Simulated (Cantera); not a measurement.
Source: NASA polynomial tables (part measured, part estimated), evaluated in Cantera. Values are per mole of reaction as written; species without (g) are pure solids or liquids, kept so even where they would boil at 1 bar.

### Question
Between 1325 and 1725 K, where is each reaction favourable under standard conditions?
- O3(g) + 6 Na(g) + 3 SO3(g) → 3 Na2SO4

### Answer
- O3(g) + 6 Na(g) + 3 SO3(g) → 3 Na2SO4: ΔG° is -1979 kJ at 1325 K and -1530 kJ at 1725 K; it stays negative (K > 1). ΔH° is -3428 kJ and ΔS° -1100 J/K at 1725 K.
